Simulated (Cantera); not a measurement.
Input: 1 mol CH3F, 0.034 mol HCl, equilibrated at 800 K and 0.0100 bar.

Equilibrium computed with Cantera from the NASA thermochemical tables; the gas is ideal and each condensed phase is pure. Candidate condensed phases: C, C6H6, C7H8, C8H18; 118 gas species. Kinetics and transport are ignored.

Base state: HF 0.493, H2 0.487, HCl 0.0168, CH4 0.00319 (mole fractions); condensed: C(graphite).

Question: What changes in the equilibrium state with this change: temperature from 800 K to 2025 K?

Answer: 
```
species            before     after
----------------  -------  --------
HF                  0.493     0.488
H2                  0.487     0.481
HCl                0.0168    0.0163
H                   <1e-9    0.0134
C2H2 (acetylene)    <1e-9  0.000436
Cl                  <1e-9  0.000335
CH4               0.00319   9.21e-7
C(graphite), mol    0.994     0.998
```

Question: What changes in the equilibrium state with this change: CH3F replaced by CHF3?

Answer: 
| species | before | after |
|---|---|---|
| HF | 0.493 | 0.652 |
| CF4 | <1e-9 | 0.326 |
| HCl | 0.0168 | 0.0221 |
| H2 | 0.487 | <1e-9 |
| CH4 | 0.00319 | <1e-9 |
| CClF3 | <1e-9 | 5.75e-5 |
| C(graphite), mol | 0.994 | 0.500 |
Condensed phases not in the tables: fluorocarbon polymer. Gases not in the tables: C2F6 and larger saturated fluorocarbons.
